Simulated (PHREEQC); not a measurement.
PHREEQC input (ion-association model, wateq4f.dat):

```
SOLUTION 1
  temp 38
  units mg/L
  pH 1.82
  pe 11.7
  Na 93.2
  K 41.4
  Ca 38.3
  Mg 4.04
  Cl 81.7
  S(6) 1730 as SO4
  Mn(2) 0.235
  Li 0.0102
  Al 0.532
  Fe(3) 10.3
END
```

Output (species under 1e-10 mol/kgw left out):

```
Initial solution 1.

-----------------------------Solution composition------------------------------

	Elements           Molality       Moles

	Al                1.976e-05   1.976e-05
	Ca                9.575e-04   9.575e-04
	Cl                2.309e-03   2.309e-03
	Fe(3)             1.848e-04   1.848e-04
	K                 1.061e-03   1.061e-03
	Li                1.473e-06   1.473e-06
	Mg                1.665e-04   1.665e-04
	Mn(2)             4.286e-06   4.286e-06
	Na                4.062e-03   4.062e-03
	S(6)              1.805e-02   1.805e-02

----------------------------Description of solution----------------------------

                                       pH  =   1.820
                                       pe  =  11.700
                        Activity of water  =   0.999
                 Ionic strength (mol/kgw)  =   3.467e-02
                       Mass of water (kg)  =   1.000e+00
                 Total alkalinity (eq/kg)  =  -2.730e-02
                       Temperature (°C)  =  38.00
                  Electrical balance (eq)  =  -3.475e-03
 Percent error, 100*(Cat-|An|)/(Cat+|An|)  =  -6.69
                               Iterations  =   8
                                  Total H  = 1.110394e+02
                                  Total O  = 5.557840e+01

----------------------------Distribution of species----------------------------

                                               Log       Log       Log    mole V
   Species          Molality    Activity  Molality  Activity     Gamma  cm³/mol

   H+              1.748e-02   1.514e-02    -1.757    -1.820    -0.063      0.00
   H2O             5.551e+01   9.993e-01     1.744    -0.000     0.000     18.14
Al            1.976e-05
   AlSO4+          1.471e-05   1.234e-05    -4.833    -4.909    -0.076     (0)
   Al+3            3.048e-06   8.338e-07    -5.516    -6.079    -0.563     (0)
   Al(SO4)2-       1.962e-06   1.647e-06    -5.707    -5.783    -0.076     (0)
   AlHSO4+2        3.841e-08   1.898e-08    -7.416    -7.722    -0.306     (0)
   AlOH+2          2.439e-09   1.246e-09    -8.613    -8.905    -0.292     (0)
Ca            9.575e-04
   Ca+2            6.340e-04   3.239e-04    -3.198    -3.490    -0.292     (0)
   CaSO4           2.869e-04   2.892e-04    -3.542    -3.539     0.003     (0)
   CaHSO4+         3.666e-05   3.074e-05    -4.436    -4.512    -0.077     (0)
Cl            2.309e-03
   Cl-             2.309e-03   1.923e-03    -2.637    -2.716    -0.079     (0)
   FeCl+2          3.716e-07   1.874e-07    -6.430    -6.727    -0.297     (0)
   MnCl+           1.411e-08   1.189e-08    -7.850    -7.925    -0.074     (0)
   FeCl2+          1.293e-09   1.084e-09    -8.888    -8.965    -0.077     (0)
Fe(3)         1.848e-04
   FeSO4+          1.484e-04   1.251e-04    -3.828    -3.903    -0.074     (0)
   Fe(SO4)2-       1.365e-05   1.144e-05    -4.865    -4.941    -0.077     (0)
   FeHSO4+2        1.049e-05   5.183e-06    -4.979    -5.285    -0.306     (0)
   Fe+3            7.949e-06   2.174e-06    -5.100    -5.663    -0.563     (0)
   FeOH+2          3.827e-06   1.930e-06    -5.417    -5.715    -0.297     (0)
   FeCl+2          3.716e-07   1.874e-07    -6.430    -6.727    -0.297     (0)
   Fe(OH)2+        8.004e-08   6.766e-08    -7.097    -7.170    -0.073     (0)
   FeCl2+          1.293e-09   1.084e-09    -8.888    -8.965    -0.077     (0)
   Fe2(OH)2+4      1.004e-09   5.990e-11    -8.998   -10.223    -1.224     (0)
K             1.061e-03
   K+              1.026e-03   8.543e-04    -2.989    -3.068    -0.079     (0)
   KSO4-           3.514e-05   2.971e-05    -4.454    -4.527    -0.073     (0)
Li            1.473e-06
   Li+             1.448e-06   1.229e-06    -5.839    -5.910    -0.071     (0)
   LiSO4-          2.536e-08   2.137e-08    -7.596    -7.670    -0.074     (0)
Mg            1.665e-04
   Mg+2            1.000e-04   5.207e-05    -4.000    -4.283    -0.284     (0)
   MgSO4           6.647e-05   6.700e-05    -4.177    -4.174     0.003     (0)
Mn(2)         4.286e-06
   Mn+2            2.919e-06   1.518e-06    -5.535    -5.819    -0.284     (0)
   MnSO4           1.353e-06   1.364e-06    -5.869    -5.865     0.003     (0)
   MnCl+           1.411e-08   1.189e-08    -7.850    -7.925    -0.074     (0)
Na            4.062e-03
   Na+             3.977e-03   3.343e-03    -2.400    -2.476    -0.075     (0)
   NaSO4-          8.542e-05   7.221e-05    -4.068    -4.141    -0.073     (0)
S(6)          1.805e-02
   HSO4-           9.405e-03   7.893e-03    -2.027    -2.103    -0.076     (0)
   SO4-2           7.923e-03   3.983e-03    -2.101    -2.400    -0.299     (0)
   CaSO4           2.869e-04   2.892e-04    -3.542    -3.539     0.003     (0)
   FeSO4+          1.484e-04   1.251e-04    -3.828    -3.903    -0.074     (0)
   NaSO4-          8.542e-05   7.221e-05    -4.068    -4.141    -0.073     (0)
   MgSO4           6.647e-05   6.700e-05    -4.177    -4.174     0.003     (0)
   CaHSO4+         3.666e-05   3.074e-05    -4.436    -4.512    -0.077     (0)
   KSO4-           3.514e-05   2.971e-05    -4.454    -4.527    -0.073     (0)
   AlSO4+          1.471e-05   1.234e-05    -4.833    -4.909    -0.076     (0)
   Fe(SO4)2-       1.365e-05   1.144e-05    -4.865    -4.941    -0.077     (0)
   FeHSO4+2        1.049e-05   5.183e-06    -4.979    -5.285    -0.306     (0)
   Al(SO4)2-       1.962e-06   1.647e-06    -5.707    -5.783    -0.076     (0)
   MnSO4           1.353e-06   1.364e-06    -5.869    -5.865     0.003     (0)
   AlHSO4+2        3.841e-08   1.898e-08    -7.416    -7.722    -0.306     (0)
   LiSO4-          2.536e-08   2.137e-08    -7.596    -7.670    -0.074     (0)

------------------------------Saturation indices-------------------------------

  Phase               SI** log IAP   log K(311 K,   1 atm)

  Al(OH)3(a)      -10.61     -0.62    9.99  Al(OH)3
  AlumK            -9.00    -13.95   -4.95  KAl(SO4)2:12H2O
  Alunite         -12.25    -15.19   -2.94  KAl3(SO4)2(OH)6
  Basaluminite    -31.22     -8.52   22.70  Al4(OH)10SO4
  Birnessite      -18.74     24.86   43.60  MnO2
  Boehmite         -8.34     -0.62    7.72  AlOOH
  Brucite         -16.65     -0.64   16.01  Mg(OH)2
  Diaspore         -6.74     -0.62    6.12  AlOOH
  Epsomite         -4.63     -6.69   -2.05  MgSO4:7H2O
  Fe(OH)2.7Cl.3     1.48     -1.56   -3.04  Fe(OH)2.7Cl0.3
  Fe(OH)3(a)       -5.09     -0.20    4.89  Fe(OH)3
  Gibbsite         -8.03     -0.62    7.41  Al(OH)3
  Goethite          1.24     -0.20   -1.44  FeOOH
  Gypsum           -1.30     -5.89   -4.59  CaSO4:2H2O
  H2(g)           -27.04    -30.24   -3.20  H2
  H2O(g)           -1.19     -0.00    1.19  H2O
  Halite           -6.80     -5.19    1.61  NaCl
  Hausmannite     -37.45     20.50   57.95  Mn3O4
  Hematite          4.55     -0.41   -4.95  Fe2O3
  Jarosite(ss)     -3.84    -13.67   -9.83  (K0.77Na0.03H0.2)Fe3(SO4)2(OH)6
  Jarosite-K       -3.77    -13.94  -10.17  KFe3(SO4)2(OH)6
  Jarosite-Na      -6.96    -13.35   -6.39  NaFe3(SO4)2(OH)6
  JarositeH        -5.61    -12.69   -7.08  (H3O)Fe3(SO4)2(OH)6
  Jurbanite        -3.43     -6.66   -3.23  AlOHSO4
  Maghemite        -6.79     -0.41    6.39  Fe2O3
  Manganite       -14.00     11.34   25.34  MnOOH
  Mirabilite       -6.82     -7.35   -0.53  Na2SO4:10H2O
  MnCl2:4H2O      -14.49    -11.25    3.24  MnCl2:4H2O
  MnSO4           -10.41     -8.22    2.19  MnSO4
  Nsutite         -17.70     24.86   42.56  MnO2
  O2(g)           -24.90    -27.87   -2.97  O2
  Portlandite     -21.70      0.15   21.85  Ca(OH)2
  Pyrochroite     -17.38     -2.18   15.20  Mn(OH)2
  Pyrolusite      -14.53     24.86   39.39  MnO2
  Thenardite       -7.16     -7.35   -0.20  Na2SO4

**For a gas, SI = log10(fugacity). Fugacity = pressure * phi / 1 atm.
  For ideal gases, phi = 1.
```

No solid was allowed to form. The solution is supersaturated, for example in Hematite (slow to form), Goethite (slow to form), so a real one may precipitate; this is no full list. Species that the database lacks are ignored. Away from 25 °C the constants follow the database's enthalpies or fits; those with neither stay at their 25 °C values. Rows of some solids may be left out of the saturation table. Solids whose constants lack an enthalpy keep their 25 °C log K in the table.
